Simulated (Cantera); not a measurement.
Input: 1 mol Si, a varied amount of H2O, 15 mol CO, equilibrated at 81000 Pa.

Cantera equilibrium calculation (NASA polynomials, part measured and part estimated; ideal gas, pure solids and liquids). Candidate condensed phases: C, C6H6, C7H8, C8H18, H2O, Si, SiC, SiO2; 123 gas species. The tables hold silica as quartz up to 1696 K and as liquid above; real silica turns to tridymite and cristobalite and melts near 1996 K. Gases not in the tables: Si(OH)4. Equilibrium is a limit: real reactors are often held back by kinetics, nucleation or transport.

What condenses at these points (T in °C, n(H2O) in mol): (777, 0.46); (1077, 1.3); (927, 19); (702, 0.46); (1227, 3.8)?


| T (°C) | n(H2O) in mol | condensed phases | Si condensed (%) |
|---|---|---|---|
| 777 | 0.46 | C + SiO2 | 100.0 |
| 1077 | 1.3 | C + SiO2 | 100.0 |
| 927 | 19 | SiO2 | 100.0 |
| 702 | 0.46 | C + SiO2 | 100.0 |
| 1227 | 3.8 | SiO2 | 100.0 |
